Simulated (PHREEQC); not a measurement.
PHREEQC input (ion-association model, wateq4f.dat):

```
SOLUTION 1
  temp 65
  units mol/kgw
  pH 7 charge
  F 0.45012
  Ag 0.45
END
```

Output (species under 1e-12 mol/kgw left out):

```
Initial solution 1.

-----------------------------Solution composition------------------------------

	Elements           Molality       Moles

	Ag                4.500e-01   4.500e-01
	F                 4.501e-01   4.501e-01

----------------------------Description of solution----------------------------

                                       pH  =   7.194      Charge balance
                                       pe  =   4.000
                        Activity of water  =   0.986
                 Ionic strength (mol/kgw)  =   3.742e-01
                       Mass of water (kg)  =   1.000e+00
                 Total alkalinity (eq/kg)  =  -1.200e-04
                       Temperature (°C)  =  65.00
                  Electrical balance (eq)  =   2.498e-14
 Percent error, 100*(Cat-|An|)/(Cat+|An|)  =   0.00
                               Iterations  =   4
                                  Total H  = 1.110126e+02
                                  Total O  = 5.550622e+01

----------------------------Distribution of species----------------------------

                                               Log       Log       Log    mole V
   Species          Molality    Activity  Molality  Activity     Gamma  cm³/mol

   OH-             2.918e-06   1.856e-06    -5.535    -5.731    -0.197     (0)
   H+              8.402e-08   6.394e-08    -7.076    -7.194    -0.119      0.00
   H2O             5.551e+01   9.860e-01     1.744    -0.006     0.000     18.37
Ag            4.500e-01
   Ag+             3.742e-01   2.665e-01    -0.427    -0.574    -0.148     (0)
   AgF             7.575e-02   8.257e-02    -1.121    -1.083     0.037     (0)
   AgOH            3.770e-06   4.109e-06    -5.424    -5.386     0.037     (0)
   Ag(OH)2-        8.900e-11   6.337e-11   -10.051   -10.198    -0.148     (0)
F             4.501e-01
   F-              3.742e-01   2.380e-01    -0.427    -0.623    -0.197     (0)
   AgF             7.575e-02   8.257e-02    -1.121    -1.083     0.037     (0)
   HF2-            8.126e-05   5.169e-05    -4.090    -4.287    -0.197     (0)
   HF              4.534e-05   4.942e-05    -4.344    -4.306     0.037     (0)
   H2F2            1.245e-09   1.357e-09    -8.905    -8.867     0.037     (0)

------------------------------Saturation indices-------------------------------

  Phase               SI** log IAP   log K(338 K,   1 atm)

  Ag2O              1.56     13.23   11.68  Ag2O
  AgF:4H2O         -2.14     -1.22    0.92  AgF:4H2O
  AgMetal           6.75     -4.57  -11.32  Ag
  H2(g)           -22.39    -25.69   -3.30  H2
  H2O(g)           -0.60     -0.01    0.60  H2O
  O2(g)           -26.55    -29.63   -3.08  O2

**For a gas, SI = log10(fugacity). Fugacity = pressure * phi / 1 atm.
  For ideal gases, phi = 1.
```

No solid was allowed to form. Examples of supersaturated solids here: Ag2O. Others may be too. Complexes and solids missing from the database can't appear. Away from 25 °C the constants follow the database's enthalpies or fits; those with neither stay at their 25 °C values. Rows of some solids may be left out of the saturation table. The pe isn't typed and stays at its default of 4, so the indices of metals, sulfur and redox gases mean little. Solids whose constants lack an enthalpy keep their 25 °C log K in the table.
